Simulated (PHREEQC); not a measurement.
PHREEQC input (ion-association model, wateq4f.dat):

```
SOLUTION 1
  temp 20
  units mol/kgw
  pH 7 charge
  S(6) 0.02452
  Ni 0.02
  Cl 0.00178
  Ca 0.00089
  Na 0.00164
END
```

Output (species under 1e-08 mol/kgw left out):

```
Initial solution 1.

-----------------------------Solution composition------------------------------

	Elements           Molality       Moles

	Ca                8.900e-04   8.900e-04
	Cl                1.780e-03   1.780e-03
	Na                1.640e-03   1.640e-03
	Ni                2.000e-02   2.000e-02
	S(6)              2.452e-02   2.452e-02

----------------------------Description of solution----------------------------

                                       pH  =   2.404      Charge balance
                                       pe  =   4.000
                        Activity of water  =   0.999
                 Ionic strength (mol/kgw)  =   6.249e-02
                       Mass of water (kg)  =   1.000e+00
                 Total alkalinity (eq/kg)  =  -7.400e-03
                       Temperature (°C)  =  20.00
                  Electrical balance (eq)  =   1.519e-11
 Percent error, 100*(Cat-|An|)/(Cat+|An|)  =   0.00
                               Iterations  =   9
                                  Total H  = 1.110198e+02
                                  Total O  = 5.560430e+01

----------------------------Distribution of species----------------------------

                                               Log       Log       Log    mole V
   Species          Molality    Activity  Molality  Activity     Gamma  cm³/mol

   H+              4.664e-03   3.944e-03    -2.331    -2.404    -0.073      0.00
   H2O             5.551e+01   9.992e-01     1.744    -0.000     0.000     18.05
Ca            8.900e-04
   Ca+2            5.732e-04   2.569e-04    -3.242    -3.590    -0.348     (0)
   CaSO4           3.084e-04   3.129e-04    -3.511    -3.505     0.006     (0)
   CaHSO4+         8.413e-06   6.813e-06    -5.075    -5.167    -0.092     (0)
Cl            1.780e-03
   Cl-             1.755e-03   1.403e-03    -2.756    -2.853    -0.097     (0)
   NiCl+           2.480e-05   2.008e-05    -4.606    -4.697    -0.092     (0)
   NiCl2           1.008e-07   1.023e-07    -6.996    -6.990     0.006     (0)
Na            1.640e-03
   Na+             1.591e-03   1.292e-03    -2.798    -2.889    -0.091     (0)
   NaSO4-          4.908e-05   4.011e-05    -4.309    -4.397    -0.088     (0)
Ni            2.000e-02
   Ni+2            1.326e-02   5.700e-03    -1.877    -2.244    -0.367     (0)
   NiSO4           6.711e-03   6.808e-03    -2.173    -2.167     0.006     (0)
   NiCl+           2.480e-05   2.008e-05    -4.606    -4.697    -0.092     (0)
   Ni(SO4)2-2      5.686e-06   2.444e-06    -5.245    -5.612    -0.367     (0)
   NiCl2           1.008e-07   1.023e-07    -6.996    -6.990     0.006     (0)
S(6)          2.452e-02
   SO4-2           1.470e-02   6.400e-03    -1.833    -2.194    -0.361     (0)
   NiSO4           6.711e-03   6.808e-03    -2.173    -2.167     0.006     (0)
   HSO4-           2.728e-03   2.205e-03    -2.564    -2.657    -0.092     (0)
   CaSO4           3.084e-04   3.129e-04    -3.511    -3.505     0.006     (0)
   NaSO4-          4.908e-05   4.011e-05    -4.309    -4.397    -0.088     (0)
   CaHSO4+         8.413e-06   6.813e-06    -5.075    -5.167    -0.092     (0)
   Ni(SO4)2-2      5.686e-06   2.444e-06    -5.245    -5.612    -0.367     (0)

------------------------------Saturation indices-------------------------------

  Phase               SI** log IAP   log K(293 K,   1 atm)

  Bunsenite       -10.19      2.56   12.75  NiO
  Gypsum           -1.20     -5.78   -4.58  CaSO4:2H2O
  H2(g)           -12.81    -15.94   -3.13  H2
  H2O(g)           -1.64     -0.00    1.64  H2O
  Halite           -7.31     -5.74    1.57  NaCl
  Mirabilite       -6.62     -7.98   -1.35  Na2SO4:10H2O
  Morenosite       -2.04     -4.44   -2.40  NiSO4:7H2O
  Ni(OH)2          -7.86      2.56   10.42  Ni(OH)2
  Ni4(OH)6SO4     -28.75      3.25   32.00  Ni4(OH)6SO4
  O2(g)           -59.30    -62.15   -2.85  O2
  Portlandite     -21.97      1.22   23.19  Ca(OH)2
  Retgersite       -2.39     -4.44   -2.05  NiSO4:6H2O
  Thenardite       -7.80     -7.97   -0.17  Na2SO4

**For a gas, SI = log10(fugacity). Fugacity = pressure * phi / 1 atm.
  For ideal gases, phi = 1.
```

This is a speciation only: nothing precipitates in the calculation. Complexes and solids missing from the database can't appear. Rows of some solids may be left out of the saturation table. The pe isn't typed and stays at its default of 4, so the indices of metals, sulfur and redox gases mean little.
